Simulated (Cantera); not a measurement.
Cantera with NASA thermochemical tables; ideal gases at 1 bar, condensed phases pure. Values are per mole of reaction as written; species without (g) are pure solids or liquids, kept so even where they would boil at 1 bar.

Task: Between 300 and 1848 K, where is each reaction favourable under standard conditions?
- 4 PH3(g) + 8 NO(g) ⇌ 4 NH3(g) + 4 NO2(g) + P4(g)

Result: 
- 4 PH3(g) + 8 NO(g) ⇌ 4 NH3(g) + 4 NO2(g) + P4(g): ΔG° is -585 kJ at 300 K and 237 kJ at 1848 K; it changes sign between 1398 and 1548 K. ΔH° is -754 kJ and ΔS° -536 J/K at 1848 K.
